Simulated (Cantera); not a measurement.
# Equilibrium for silicon carbide growth: CH₃SiCl₃ + CH₄ + H₂

Charge: 1 mol CH₃SiCl₃, 0.015 mol CH₄, 530 mol H₂.

Cantera equilibrium calculation (NASA polynomials, part measured and part estimated; ideal gas, pure solids and liquids). Candidate condensed phases: C, C₆H₆, C₇H₈, C₈H₁₈, Si, SiC; 109 gas species. The feed counts by its element totals alone. The tables' values for SiCl₃ are old estimates. The numbers say what is thermodynamically allowed, not how fast it happens.

Stable condensed phases:

```
T in K \ P in Pa
            100    200    400    790   1600   3200   6300  13000  25000  50000 100000
   2373       A      A      A      A      A      A      A      A      A      A      B
   2273       A      A      A      A      A      A      A      A      B      B      B
   2173       A      A      A      A      A      B      B      B      B      B      B
   2073       A      A      A      B      B      B      B      B      B      B      B
   1973       C      B      B      B      B      B      B      B      B      B      B
   1873       B      B      B      B      B      B      B      B      B      B      B
   1773       B      B      B      B      B      B      B      B      B      B      B
   1673       B      B      B      B      B      B      B      B      B      B      B
   1573       B      B      B      B      B      B      B      B      B      B      B
   1473       C      C      C      B      B      B      B      B      B      B      B
   1373       C      C      C      B      B      B      B      B      B      B      B
   1273       C      C      B      B      B      B      B      B      B      B      B
   1173       C      B      B      B      B      B      B      B      B      B      B
   1073       B      B      B      B      B      B      B      B      B      B      B
```

A: gas only; B: SiC; C: C + SiC.
